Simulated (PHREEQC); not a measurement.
Part of a PHREEQC output (ion-association model, wateq4f.dat) (species under 1e-09 mol/kgw left out):

```
Initial solution 1.

-----------------------------Solution composition------------------------------

	Elements           Molality       Moles

	F                 1.100e-02   1.100e-02
	N(-3)             4.000e-04   4.000e-04
	Si                5.000e-08   5.000e-08

----------------------------Description of solution----------------------------

                                       pH  =   2.666      Charge balance
                                       pe  =   4.000
                        Activity of water  =   1.000
                 Ionic strength (mol/kgw)  =   2.674e-03
                       Mass of water (kg)  =   1.000e+00
                 Total alkalinity (eq/kg)  =  -1.060e-02
                       Temperature (°C)  =  25.00
                  Electrical balance (eq)  =  -1.602e-18
 Percent error, 100*(Cat-|An|)/(Cat+|An|)  =  -0.00
                               Iterations  =  20
                                  Total H  = 1.110246e+02
                                  Total O  = 5.550622e+01

----------------------------Distribution of species----------------------------

                                               Log       Log       Log    mole V
   Species          Molality    Activity  Molality  Activity     Gamma  cm³/mol

   H+              2.274e-03   2.157e-03    -2.643    -2.666    -0.023      0.00
   H2O             5.551e+01   9.998e-01     1.744    -0.000     0.000     18.07
F             1.100e-02
   HF              7.920e-03   7.925e-03    -2.101    -2.101     0.000     (0)
   F-              2.595e-03   2.450e-03    -2.586    -2.611    -0.025     (0)
   H2F2            1.636e-04   1.637e-04    -3.786    -3.786     0.000     (0)
   HF2-            7.890e-05   7.450e-05    -4.103    -4.128    -0.025     (0)
   SiF6-2          4.999e-08   3.997e-08    -7.301    -7.398    -0.097     (0)
N(-3)         4.000e-04
   NH4+            4.000e-04   3.779e-04    -3.398    -3.423    -0.025     (0)
Si            5.000e-08
   SiF6-2          4.999e-08   3.997e-08    -7.301    -7.398    -0.097     (0)

------------------------------Saturation indices-------------------------------

  Phase               SI** log IAP   log K(298 K,   1 atm)

  Chalcedony       -7.70    -11.25   -3.55  SiO2
  Cristobalite     -7.66    -11.25   -3.59  SiO2
  H2(g)           -13.33    -16.48   -3.15  H2
  H2O(g)           -1.51     -0.00    1.51  H2O
  NH3(g)          -11.77    -10.00    1.77  NH3
  O2(g)           -56.52    -59.42   -2.89  O2
  Quartz           -7.27    -11.25   -3.98  SiO2
  Silicagel        -8.23    -11.25   -3.02  SiO2
  SiO2(a)          -8.54    -11.25   -2.71  SiO2

**For a gas, SI = log10(fugacity). Fugacity = pressure * phi / 1 atm.
  For ideal gases, phi = 1.
```

### Question
What share of the F does its main species hold, and what mean charge does dissolved F carry?

### Answer
HF holds 72 % of the F; over all its species the charge per F is -0.24.

This is a speciation only: nothing precipitates in the calculation. SiF6-2 is the database's only silicon fluoride. Rows of some solids may be left out of the saturation table. The pe isn't typed and stays at its default of 4, so the indices of metals, sulfur and redox gases mean little.
